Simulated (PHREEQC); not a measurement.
Part of a PHREEQC output (ion-association model, phreeqc.dat) (species under 1e-09 mol/kgw left out):

```
Initial solution 1.

-----------------------------Solution composition------------------------------

	Elements           Molality       Moles

	Br                1.140e-01   1.140e-01
	Ca                1.500e-04   1.500e-04
	S(6)              1.500e-04   1.500e-04
	Zn                5.700e-02   5.700e-02

----------------------------Description of solution----------------------------

                                       pH  =   4.841      Charge balance
                                       pe  =   4.000
    Specific Conductance (µS/cm,  60°C)  = 20140
                        Density (g/cm³)  =   0.99444
                               Volume (L)  =   1.01851
                        Activity of water  =   0.997
                 Ionic strength (mol/kgw)  =   1.703e-01
                       Mass of water (kg)  =   1.000e+00
                 Total alkalinity (eq/kg)  =   2.609e-12
                       Temperature (°C)  =  60.00
                  Electrical balance (eq)  =   3.084e-10
 Percent error, 100*(Cat-|An|)/(Cat+|An|)  =   0.00
                               Iterations  =   7
                                  Total H  = 1.110125e+02
                                  Total O  = 5.550683e+01

----------------------------Distribution of species----------------------------

                                               Log       Log       Log    mole V
   Species          Molality    Activity  Molality  Activity     Gamma  cm³/mol

   H+              1.818e-05   1.443e-05    -4.740    -4.841    -0.100      0.00
   OH-             9.466e-09   6.672e-09    -8.024    -8.176    -0.152     -3.27
   H2O             5.551e+01   9.971e-01     1.744    -0.001     0.000     18.32
Br            1.140e-01
   Br-             1.135e-01   7.866e-02    -0.945    -1.104    -0.159     25.54
   ZnBr+           4.630e-04   3.420e-04    -3.334    -3.466    -0.132     (0)
   ZnBr2           1.030e-05   1.071e-05    -4.987    -4.970     0.017     (0)
Ca            1.500e-04
   Ca+2            1.498e-04   4.683e-05    -3.824    -4.330    -0.505    -17.18
   CaSO4           1.846e-07   1.920e-07    -6.734    -6.717     0.017      8.37
S(6)          1.500e-04
   ZnSO4           8.646e-05   8.991e-05    -4.063    -4.046     0.017     17.98
   SO4-2           6.321e-05   1.823e-05    -4.199    -4.739    -0.540     18.00
   CaSO4           1.846e-07   1.920e-07    -6.734    -6.717     0.017      8.37
   HSO4-           8.152e-08   6.021e-08    -7.089    -7.220    -0.132     41.85
   Zn(SO4)2-2      3.517e-08   1.047e-08    -7.454    -7.980    -0.526      8.37
Zn            5.700e-02
   Zn+2            5.642e-02   1.653e-02    -1.249    -1.782    -0.533    -26.28
   ZnBr+           4.630e-04   3.420e-04    -3.334    -3.466    -0.132     (0)
   ZnSO4           8.646e-05   8.991e-05    -4.063    -4.046     0.017     17.98
   ZnOH+           1.825e-05   1.348e-05    -4.739    -4.870    -0.132     (0)
   ZnBr2           1.030e-05   1.071e-05    -4.987    -4.970     0.017     (0)
   Zn(SO4)2-2      3.517e-08   1.047e-08    -7.454    -7.980    -0.526      8.37

------------------------------Saturation indices-------------------------------

  Phase               SI** log IAP   log K(333 K,   1 atm)

  Gypsum           -4.42     -9.07   -4.65  CaSO4:2H2O
  H2(g)           -17.83    -20.97   -3.14  H2
  H2O(g)           -0.71     -0.00    0.71  H2O
  O2(g)           -37.28    -40.34   -3.06  O2
  Zn(OH)2(e)       -3.60      7.90   11.50  Zn(OH)2

**For a gas, SI = log10(fugacity). Fugacity = pressure * phi / 1 atm.
  For ideal gases, phi = 1.
```

Problem. What share of the S does its main species hold, and what mean charge does dissolved S carry?

Solution. ZnSO4 holds 58 % of the S; over all its species the charge per S is -0.84.

This is a speciation only: nothing precipitates in the calculation. Away from 25 °C the constants follow the database's enthalpies or fits; those with neither stay at their 25 °C values. Rows of some solids may be left out of the saturation table. The pe isn't typed and stays at its default of 4, so the indices of metals, sulfur and redox gases mean little. Solids whose constants lack an enthalpy keep their 25 °C log K in the table.
